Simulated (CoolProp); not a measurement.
A single-stage vapour-compression cycle with the fluid: evaporating at 206.15 K (dew point), condensing at 267.15 K (bubble point), superheat 0 K, subcooling 5 K, compressor efficiency 0.85, no pressure losses. The same conditions are run with several fluids, on thermodynamics alone (safety and materials aside).

Values from CoolProp's reference Helmholtz-energy equation of state of each fluid (ethylene: Smukala 2000; R125: Lemmon 2005; propylene: Lemmon 2013; ethane: Bücker 2006; CHF3 (R23): Penoncello 2003; hydrogen sulfide: Lemmon 2006).

Q: Rank ethylene, R125, propylene, ethane, CHF3 (R23), hydrogen sulfide by cooling COP, highest first.

A: propylene (2.32), hydrogen sulfide (2.21), R125 (2.19), ethane (2.09), CHF3 (R23) (2.05), ethylene (1.84)

| fluid | pressure ratio | discharge temperature (K) | refrigerating effect (kJ/kg) | volumetric capacity (kJ/m³) |
|---|---|---|---|---|
| ethylene | 6.13 | 325.7 | 256 | 2740 |
| R125 | 15.3 | 286.9 | 110 | 285 |
| propylene | 12.7 | 315.7 | 334 | 319 |
| ethane | 7.24 | 313.5 | 301 | 1620 |
| CHF3 (R23) | 9.41 | 327.0 | 148 | 1470 |
| hydrogen sulfide | 12.1 | 408.8 | 441 | 636 |
